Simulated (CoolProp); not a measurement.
A simple Rankine cycle with diethyl ether: condensing at 312.15 K, boiler at 1.87 MPa, turbine inlet 440.8 K, turbine efficiency 0.7, pump efficiency 0.8, no recuperator. Each further row changes one setting.

Model: reference Helmholtz-energy equation of state, Thol 2014, in CoolProp.

| case | thermal efficiency (%) | net work (kJ/kg) | heat in (kJ/kg) | turbine exit temperature (K) | volume ratio over the turbine |
|---|---|---|---|---|---|
| as stated | 13.4 | 73.5 | 550 | 378.9 | 18.2 |
| turbine inlet 460.8 K | 13.3 | 79.7 | 601 | 401.7 | 17.2 |
| condensing temperature 304.15 K | 14.3 | 81.3 | 569 | 374.3 | 24.0 |
| boiler pressure 1.31 MPa | 12.0 | 68.6 | 570 | 391.7 | 11.6 |
| turbine efficiency 0.6 | 11.4 | 62.5 | 550 | 384.5 | 18.5 |
